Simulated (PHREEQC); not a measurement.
0.52 g of hydrous ferric oxide (600 m²/g; 0.2 weak and 0.005 strong sites per Fe, Dzombak-Morel constants, diffuse double layer) in 1 kg of water with 0.005 mol/kgw of an inert sodium salt and 2.6 mmol/kgw NaAsO2, 0.22 mmol/kgw ZnSO4 and 0.0032 mmol/kgw MnCl2, at 25 °C; the pH is set by adding NaOH or the inert anion's acid. The system is closed to oxygen. No CO2 enters from the air. No solid was allowed to form.

Equilibrium calculation in PHREEQC: ion-association model, wateq4f.dat.

```tsv
pH	As sorbed (%)	S sorbed (%)	Zn sorbed (%)	Mn sorbed (%)
4	37.7	25.1	0.1	0.0
4.5	41.4	(withheld)	(withheld)	0.0
5	43.2	1.9	5.3	0.2
5.5	44.0	0.5	(withheld)	0.5
6	44.4	0.1	13.3	0.6
6.5	44.6	0.1	14.3	0.7
7	44.5	0.1	(withheld)	0.8
7.5	44.2	0.1	20.0	(withheld)
8	43.6	0.2	26.1	1.5
8.5	42.5	0.2	33.4	(withheld)
9	40.9	0.1	39.1	(withheld)
9.5	38.1	0.0	49.2	73.6
10	33.6	0.0	68.4	98.2
```

**Question.** Complete the blanks.

**Answer.** 
- 4.5, S sorbed (%): 7.9
- 4.5, Zn sorbed (%): 0.9
- 5.5, Zn sorbed (%): 11.4
- 7, Zn sorbed (%): 16.2
- 7.5, Mn sorbed (%): 1.0
- 8.5, Mn sorbed (%): 3.6
- 9, Mn sorbed (%): 18.5

Along this series the solution becomes supersaturated in solids that the run did not let form, among them Zn(OH)2-e, Zn4(OH)6SO4. Species that the database lacks are ignored.
